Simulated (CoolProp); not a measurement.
A single-stage vapour-compression cycle with the fluid: evaporating at 219.15 K (dew point), condensing at 240.15 K (bubble point), superheat 8 K, subcooling 0 K, compressor efficiency 0.7, no pressure losses. The same conditions are run with several fluids, on thermodynamics alone (safety and materials aside).

Values from CoolProp's reference Helmholtz-energy equation of state of each fluid (R142b: Lemmon 2006; R1234yf: Lemmon 2022; R124: de Vries 1995; R404A: Lemmon 2003; dimethyl ether: Wu 2011; R507A: Lemmon 2003). Blends and air are pseudo-pure fits.

```
fluid           cooling COP  pressure ratio  discharge temperature (K)  refrigerating effect (kJ/kg)  volumetric capacity (kJ/m³)
--------------  -----------  --------------  -------------------------  ----------------------------  ---------------------------
R142b                  6.76            3.26                      273.3                           228                          129
R1234yf                6.74            2.90                      261.5                           174                          320
R124                   6.77            3.31                      266.0                           168                          141
R404A                  6.41            2.79                      266.9                           185                          650
dimethyl ether         6.72            3.00                      280.4                           461                          265
R507A                  6.67            2.67                      264.9                           181                          691
```
